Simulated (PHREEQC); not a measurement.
Consider water at 20 °C with 0.0044 mol NaAsO2, 6.3e-05 mol NH3 and 0.018 mol CaCl2 per kg of water. Closed to the air; pH follows from the charge balance.

All values are PHREEQC results (ion-association model, wateq4f.dat), not measurements.

```
quantity                   before    after
------------------------  -------  -------
pH                          10.38    10.04
ionic strength (mol/kgw)   0.0583   0.0584
NH3 (mol/kgw)             5.59e-5  5.73e-5
NH4+ (mol/kgw)            7.16e-6  5.72e-6
```

Task: What was changed between the two runs?
A. CaCl2 left out
B. NaAsO2 left out
C. NH3 from 6.3e-05 to 0.000315 mol/kgw
D. temperature from 20 to 5 °C
E. temperature from 20 to 35 °C

Result: E, temperature from 20 to 35 °C

No solid was allowed to form.
